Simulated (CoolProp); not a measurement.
A single-stage vapour-compression cycle with the fluid: evaporating at 311.15 K (dew point), condensing at 368.15 K (bubble point), superheat 2 K, subcooling 2 K, compressor efficiency 0.75, no pressure losses. The same conditions are run with several fluids, on thermodynamics alone (safety and materials aside).

Model: reference Helmholtz-energy equation of state of each fluid (tetrahydrofuran: Fiedler 2023; n-perfluorobutane: Gao 2022; 1-butene: Lemmon 2005; hexamethyldisiloxane (MM): Thol 2016; n-butane: Bücker 2006; vinyl chloride: Thol 2022), in CoolProp.

Q: Rank tetrahydrofuran, n-perfluorobutane, 1-butene, hexamethyldisiloxane (MM), n-butane, vinyl chloride by cooling COP, highest first.

A: tetrahydrofuran (3.51), vinyl chloride (3.19), 1-butene (2.87), n-butane (2.83), hexamethyldisiloxane (MM) (2.73), n-perfluorobutane (1.12)

| fluid | pressure ratio | discharge temperature (K) | refrigerating effect (kJ/kg) | volumetric capacity (kJ/m³) |
|---|---|---|---|---|
| tetrahydrofuran | 6.41 | 391.0 | 335 | 350 |
| n-perfluorobutane | 4.02 | 368.1 | 15.8 | 657 |
| 1-butene | 3.75 | 373.8 | 207 | 2170 |
| hexamethyldisiloxane (MM) | 8.26 | 368.1 | 115 | 75.9 |
| n-butane | 3.86 | 368.1 | 201 | 1780 |
| vinyl chloride | 3.67 | 402.0 | 220 | 3350 |

The compression ends wet for: n-perfluorobutane; hexamethyldisiloxane (MM); n-butane.
